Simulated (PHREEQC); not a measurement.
Na2CO3 is added in steps, without added water, to 1 kg of water holding 0.0045 mol/kgw KH2PO4, 0.0067 mol/kgw NH3 and 0.0039 mol/kgw NaCl, at 25 °C. Oxygen alone is held at its pressure in air (log pO2 = -0.68). The system is closed to CO2. The run lets Halite, Sylvite precipitate or redissolve, and no other solid.

Base run: PHREEQC, ion-association model, phreeqc.dat. Each further column changes one thing. The table gives pH.

| Na2CO3 added (mol) | base | NH3 left out | diluted 10-fold with water | NH3 replaced by NH4Cl at the same molality | no solid may form |
|---|---|---|---|---|---|
| 0 | 9.01 | 4.83 | ? | 4.81 | 9.01 |
| 0.001083 | 9.26 | 6.71 | 10.20 | 6.68 | 9.26 |
| 0.002167 | 9.47 | 7.12 | 10.47 | ? | 9.47 |
| 0.003792 | 9.72 | 7.82 | 10.64 | 7.71 | 9.72 |
| 0.004875 | 9.85 | 9.05 | 10.71 | 8.28 | 9.85 |
| 0.005958 | 9.95 | 9.57 | 10.76 | 8.71 | 9.95 |
| 0.007042 | 10.04 | 9.79 | ? | 8.97 | 10.04 |
| 0.008125 | 10.11 | 9.93 | 10.83 | 9.16 | 10.11 |
| 0.009208 | 10.17 | 10.02 | 10.85 | 9.31 | 10.17 |
| 0.01083 | 10.24 | 10.13 | ? | 9.48 | 10.24 |
| 0.01192 | 10.28 | ? | 10.90 | 9.57 | 10.28 |
| 0.013 | 10.32 | ? | 10.92 | 9.64 | 10.32 |

Problem. Fill in the missing entries.

Solution. 
- 0, diluted 10-fold with water: 8.95
- 0.002167, NH3 replaced by NH4Cl at the same molality: 7.09
- 0.007042, diluted 10-fold with water: 10.79
- 0.01083, diluted 10-fold with water: 10.88
- 0.01192, NH3 left out: 10.19
- 0.013, NH3 left out: 10.23
